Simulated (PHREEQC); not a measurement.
0.1 mol of SiO2(a) (SiO2) is brought to equilibrium with 1 kg of water, with rising amounts of Na2SO4, at 25 °C. O2 is buffered at 0.21 atm. CO2 from the air is kept out. Names ending in (a), (am) or -a are amorphous solids. Only these solids could form: SiO2(a).

Equilibrium calculation in PHREEQC: ion-association model, phreeqc.dat.

```csv
Na2SO4 added (mol),pH,SO4-2 (mol/kgw),NaSO4- (mol/kgw)
0,6.26,0,0
0.00208,6.29,0.00205,3.05e-5
0.00417,6.31,0.00406,0.000108
0.00625,6.33,0.00603,0.000220
0.00833,6.34,0.00797,0.000361
0.0104,6.35,0.00987,0.000528
0.0125,6.36,0.0118,0.000721
0.0146,6.37,0.0137,0.000935
0.0167,6.37,0.0155,0.00117
0.0187,6.38,0.0173,0.00141
0.0208,6.39,0.0191,0.00168
0.0229,6.39,0.0209,0.00196
0.025,6.40,0.0227,0.00226
```
